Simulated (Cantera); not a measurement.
Feed: 1 mol Ti(NMe2)4, 0.85 mol C3H8, 18 mol N2, equilibrated at 13300 Pa.

Cantera equilibrium calculation (NASA polynomials, part measured and part estimated; ideal gas, pure solids and liquids). Candidate condensed phases: C, C6H6, C7H8, C8H18, Ti, TiC, TiN; 93 gas species. The feed counts by its element totals alone. TiN, TiC: taken at fixed stoichiometry. Condensed phases not in the tables: solid solutions among these carbides, nitrides and lower oxides. Rates play no part.

x: gas mole fraction; n: condensed amount in mol.

```csv
T (K),x N2,x H2,x HCN,x H,x HNC,n C(graphite),n TiN(s),n TiC(s)
1573,0.558,0.441,[?],7.39e-5,1.81e-5,10.5,1.00,0
1598,0.558,0.441,[?],9.68e-5,2.28e-5,10.5,1.00,0
1623,0.558,0.440,[?],0.000126,2.85e-5,10.5,1.00,0
1648,0.558,0.440,[?],0.000162,3.54e-5,10.5,1.00,0
1673,0.564,0.434,[?],0.000205,4.35e-5,9.49,0,1.00
1698,0.564,0.434,[?],0.000261,5.33e-5,9.48,0,1.00
1723,0.564,0.434,[?],0.000329,6.50e-5,9.47,0,1.00
1748,0.564,0.433,[?],0.000412,7.86e-5,9.46,0,1.00
1773,0.563,0.433,[?],0.000513,9.47e-5,9.45,0,1.00
```

Problem. Fill in the missing entries.

Solution. 
- 1573, x HCN: 0.000857
- 1598, x HCN: 0.00100
- 1623, x HCN: 0.00117
- 1648, x HCN: 0.00135
- 1673, x HCN: 0.00156
- 1698, x HCN: 0.00179
- 1723, x HCN: 0.00205
- 1748, x HCN: 0.00234
- 1773, x HCN: 0.00265
